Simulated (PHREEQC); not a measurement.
2.3 mol of Quartz (SiO2) reacts with 1 kg of water holding 0.0073 mol KCl at 40 °C by the database's rate law, with 0.37 m² per mol, salt factor 1. Oxygen alone is held at its pressure in air (log pO2 = -0.68). No CO2 enters from the air. Nothing may precipitate in this run.

Equilibrium calculation in PHREEQC: ion-association model, phreeqc.dat.

| time (s) | dissolved Si (mol/kgw) | SI of Quartz |
|---|---|---|
| 1000 | 9.84e-11 | -6.24 |
| 1580 | 1.55e-10 | -6.04 |
| 2510 | 2.47e-10 | -5.84 |
| 3980 | 3.92e-10 | -5.64 |
| 10000 | 9.84e-10 | -5.24 |
| 15800 | 1.55e-9 | -5.04 |
| 25100 | 2.47e-9 | -4.84 |
| 39800 | 3.92e-9 | -4.64 |
| 63100 | 6.21e-9 | -4.44 |
| 100000 | 9.84e-9 | -4.24 |
| 251000 | 2.47e-8 | -3.84 |
| 398000 | 3.92e-8 | -3.64 |
| 631000 | 6.21e-8 | -3.44 |
| 1000000 | 9.84e-8 | -3.24 |

Constants without temperature data keep their 25 °C values here.
